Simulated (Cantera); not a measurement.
Cantera run:

```python
import numpy as np
import cantera as ct

gas_names = """
    NO CrO3 N O2
""".split()
cond_names = """
    Cr2N(s) CrN(s)
""".split()


def load(file, names, dense=False):
    # The tables refer to 1 bar. Condensed volumes are neglected.
    table = {s.name: s for s in ct.Species.list_from_file(file)}
    out = []
    for n in names:
        d = dict(table[n].input_data)
        d["thermo"] = dict(d["thermo"], **{"reference-pressure": 1e5})
        if dense:
            d["equation-of-state"] = {"model": "constant-volume", "density": "1e6 g/cm^3"}
        out.append(ct.Species.from_dict(d))
    return out


species = {s.name: s for s in load("nasa_gas.yaml", gas_names) + load("nasa_condensed.yaml", cond_names)}
# Each term lists the table entries of one substance; the one whose range holds T is used.
reactions = {
    '6 NO(g) + Cr2N = 2 CrO3(g) + 7 N(g)':
        [(-6, ['NO']), (-1, ['Cr2N(s)']), (2, ['CrO3']), (7, ['N'])],
    '2 O2(g) + CrN = NO(g) + CrO3(g)':
        [(-2, ['O2']), (-1, ['CrN(s)']), (1, ['NO']), (1, ['CrO3'])],
}


def pick(names, T):
    return next(species[n] for n in names if species[n].thermo.min_temp <= T <= species[n].thermo.max_temp)


results = []
for label, terms in reactions.items():
    print(label)
    print("     T/K   dH/kJ  dS/(J/K)   dG/kJ   log10 K")
    for T in [850, 950, 1050, 1150, 1250, 1350, 1450, 1550, 1650, 1750]:
        used = [(nu, pick(names, T)) for nu, names in terms]
        dH = sum(nu * s.thermo.h(T) for nu, s in used) / 1e6
        dS = sum(nu * s.thermo.s(T) for nu, s in used) / 1e3
        dG = dH - T * dS / 1e3
        logK = -dG * 1e6 / (ct.gas_constant * T * np.log(10))
        results.append((label, T, dH, dS, dG, logK, [s.name for _, s in used]))
        print(f"{T:8g} {dH:8.1f} {dS:8.1f} {dG:8.1f} {logK:8.2f}")
```

Output:

```
6 NO(g) + Cr2N = 2 CrO3(g) + 7 N(g)
     T/K   dH/kJ  dS/(J/K)   dG/kJ   log10 K
     850   2312.2    297.3   2059.5  -126.56
     950   2313.5    298.8   2029.7  -111.60
    1050   2314.4    299.7   1999.8   -99.48
    1150   2314.9    300.1   1969.8   -89.47
    1250   2314.9    300.2   1939.7   -81.06
    1350   2314.6    299.9   1909.7   -73.89
    1450   2313.9    299.4   1879.8   -67.72
    1550   2312.8    298.7   1849.9   -62.34
    1650   2311.4    297.8   1820.0   -57.62
    1750   2309.6    296.7   1790.3   -53.44
2 O2(g) + CrN = NO(g) + CrO3(g)
     T/K   dH/kJ  dS/(J/K)   dG/kJ   log10 K
     850    -91.3     15.1   -104.1     6.40
     950    -92.2     14.0   -105.5     5.80
    1050    -93.2     13.0   -106.9     5.32
    1150    -94.3     12.1   -108.1     4.91
    1250    -95.4     11.1   -109.3     4.57
    1350    -96.5     10.3   -110.4     4.27
    1450    -97.7      9.4   -111.4     4.01
    1550    -99.0      8.6   -112.3     3.78
    1650   -100.3      7.7   -113.1     3.58
    1750   -101.7      6.9   -113.8     3.40
```

Standard-state values (1 bar) from the NASA 1993 polynomials, evaluated with Cantera. Condensed species are held in their standard states even where they would react or evaporate.
